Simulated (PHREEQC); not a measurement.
## Brackish or sea water: speciation

Synthetic water in mg/kgw, 90 °C, pH 7.58, pe 0.3: Na 3980; K 153; Ca 210; Mg 110; Cl 5240; S(6) as SO4 2560; Alkalinity as HCO3 21.7; Si as SiO2 56.1; Br 40.7; Ba 2.75.

Valence states are taken as typed.

The numbers come from PHREEQC with the ion-association model, wateq4f.dat.

Precipitation was switched off in this run.

Task: Estimate the ionic strength.

Result: ionic strength 0.210 mol/kgw.

Task: In which forms is C present?

Result: HCO3- 80 %, NaCO3- 7.3 %, NaHCO3 3.7 %, CO2 3.5 %, CaCO3 1.8 %, CaHCO3+ 1.7 % of the C.

The solution is supersaturated, for example in Barite, Quartz (slow to form), so a real one may precipitate; this is no full list. Away from 25 °C the constants follow the database's enthalpies or fits; those with neither stay at their 25 °C values.
